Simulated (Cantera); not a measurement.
Input (Python, Cantera):

```python
import numpy as np
import cantera as ct

gas = ct.Solution("gri30.yaml")
gas.TPX = 1075, 780000, {'C2H4': 0.0057, 'O2': 0.0021, 'N2': 1}
reactor = ct.IdealGasConstPressureReactor(gas, energy="off", clone=False)
net = ct.ReactorNet([reactor])
net.rtol, net.atol = 1e-08, 1e-18
show = ['C2H4', 'O2', 'CO', 'CH2', 'HCO']
times = np.geomspace(0.0006, 1, 14)

steps = ct.SolutionArray(gas, extra=["t"])
rows = []
print(f"{'t/s':>10s}{'T/K':>9s}{'P/Pa':>11s}" + "".join(f"{s:>11s}" for s in show))
for t in times:
    while net.time < t:
        t_next = net.step()
        steps.append(gas.state, t=t_next)
    rows.append([np.interp(t, steps.t, y) for y in (steps.T, steps.P, *steps(*show).X.T)])
    print(f"{t:10.3e}{rows[-1][0]:9.1f}{rows[-1][1]:11.4g}" + "".join(f"{x:11.3e}" for x in rows[-1][2:]))
rate = np.gradient(steps.T, steps.t)
print("integrator steps:", len(steps.t))
if steps.T.max() > steps.T[0] + 200:
    print(f"time of steepest temperature rise: {steps.t[rate.argmax()]:.4e} s")
gas.TPX = 1075, 780000, {'C2H4': 0.0057, 'O2': 0.0021, 'N2': 1}
gas.equilibrate("TP")
print(f"equilibrium (TP): T = {gas.T:.1f} K  " + "  ".join(f"{s} {gas[s].X[0]:.3e}" for s in show))
```

It prints:

```
       t/s      T/K       P/Pa       C2H4         O2         CO        CH2        HCO
 6.000e-04   1075.0    7.8e+05  5.656e-03  2.084e-03  4.084e-13  1.146e-20  1.223e-16
 1.062e-03   1075.0    7.8e+05  5.656e-03  2.084e-03  8.982e-13  2.523e-20  1.656e-16
 1.879e-03   1075.0    7.8e+05  5.656e-03  2.084e-03  2.144e-12  6.027e-20  2.503e-16
 3.324e-03   1075.0    7.8e+05  5.656e-03  2.084e-03  5.809e-12  1.633e-19  4.526e-16
 5.882e-03   1075.0    7.8e+05  5.656e-03  2.084e-03  2.001e-11  5.629e-19  1.152e-15
 1.041e-02   1075.0    7.8e+05  5.656e-03  2.084e-03  1.134e-10  3.201e-18  5.525e-15
 1.841e-02   1075.0    7.8e+05  5.656e-03  2.084e-03  1.831e-09  5.221e-17  8.536e-14
 3.258e-02   1075.0    7.8e+05  5.653e-03  2.080e-03  1.530e-06  9.768e-13  3.673e-10
 5.765e-02   1075.0    7.8e+05  3.713e-03  1.569e-04  2.286e-03  4.357e-10  1.640e-09
 1.020e-01   1075.0    7.8e+05  3.556e-03  3.905e-05  2.555e-03  1.014e-10  2.213e-10
 1.805e-01   1075.0    7.8e+05  3.489e-03  1.311e-05  2.650e-03  4.344e-11  4.658e-11
 3.194e-01   1075.0    7.8e+05  3.440e-03  4.727e-06  2.704e-03  2.779e-11  1.326e-11
 5.652e-01   1075.0    7.8e+05  3.388e-03  1.481e-06  2.745e-03  1.953e-11  4.639e-12
 1.000e+00   1075.0    7.8e+05  3.322e-03  3.156e-07  2.782e-03  1.284e-11  2.070e-12
integrator steps: 1710
equilibrium (TP): T = 1075.0 K  C2H4 1.684e-04  O2 1.600e-31  CO 4.151e-03  CH2 3.366e-16  HCO 1.291e-13
```

Model: GRI-Mech 3.0 (53 species, 325 reactions), integrated in Cantera. GRI-Mech 3.0 was tuned for natural gas; its chemistry of ethylene as a main component is partial and can be far from experiment. GRI-Mech 3.0 stops at C3 and has no aromatics, soot or wall deposition, so with more carbon than oxygen in the feed, carbon stays in small species such as C2H2 where larger ones or solid carbon would form.
